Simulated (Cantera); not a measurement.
**Ignition delay**

Mixture: 12.3 % C2H4, 18.4 % O2, 69.3 % N2, at 7.30 atm, adiabatic and at constant pressure. Ignition delay is the time to a rise of 400 K.

Model: GRI-Mech 3.0 (53 species, 325 reactions), integrated in Cantera. GRI-Mech 3.0 was tuned for natural gas; its chemistry of ethylene as a main component is partial and can be far from experiment.

| T0 (K) | delay (ms) |
|---|---|
| 1050 | 34.2 |
| 1100 | 11.2 |
| 1150 | 3.30 |
| 1200 | 0.896 |
| 1250 | 0.257 |
| 1300 | 0.0855 |
| 1350 | 0.0327 |
| 1400 | 0.0151 |

| Property | Value |
|---|---|
| apparent activation energy between 1300 and 1400 K | 260 kJ/mol |
